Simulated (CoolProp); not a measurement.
A single-stage vapour-compression cycle with the fluid: evaporating at 214.15 K (dew point), condensing at 247.15 K (bubble point), superheat 10 K, subcooling 5 K, compressor efficiency 0.85, no pressure losses. The same conditions are run with several fluids, on thermodynamics alone (safety and materials aside).

Values from CoolProp's reference Helmholtz-energy equation of state of each fluid (R1234yf: Lemmon 2022; R410A: Lemmon 2003; propylene: Lemmon 2013; CH3F (R41): Lemmon 2006; nitrous oxide: Lemmon 2006; dimethyl ether: Wu 2011). Blends and air are pseudo-pure fits.

```csv
fluid,cooling COP,pressure ratio,discharge temperature (K),refrigerating effect (kJ/kg),volumetric capacity (kJ/m³)
R1234yf,5.02,5.27,269.4,170,235
R410A,4.85,4.70,295.7,248,672
propylene,4.96,4.21,286.1,402,543
CH3F (R41),4.66,3.54,311.3,411,2120
nitrous oxide,4.61,3.34,307.4,296,3350
dimethyl ether,4.97,5.56,294.6,453,195
```
